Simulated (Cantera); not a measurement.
Standard-state values (1 bar) from the NASA 1993 polynomials, evaluated with Cantera. Values are per mole of reaction as written; species without (g) are pure solids or liquids, kept so even where they would boil at 1 bar.

Ti + 2 Cl(g) → TiCl2

```csv
T (K),ΔH° (kJ),ΔS° (J/K),ΔG° (kJ),log10 K
550,-757.5,-272.4,-607.7,57.71
650,…,…,…,…
750,-756.5,-270.8,-553.3,38.54
850,…,…,…,…
950,-755.0,-269.1,-499.3,27.46
```

**Question.** Complete the blanks.

**Answer.** 
- 650, ΔH° (kJ): -757.0
- 650, ΔS° (J/K): -271.6
- 650, ΔG° (kJ): -580.5
- 650, log10 K: 46.65
- 850, ΔH° (kJ): -755.8
- 850, ΔS° (J/K): -270.0
- 850, ΔG° (kJ): -526.3
- 850, log10 K: 32.34
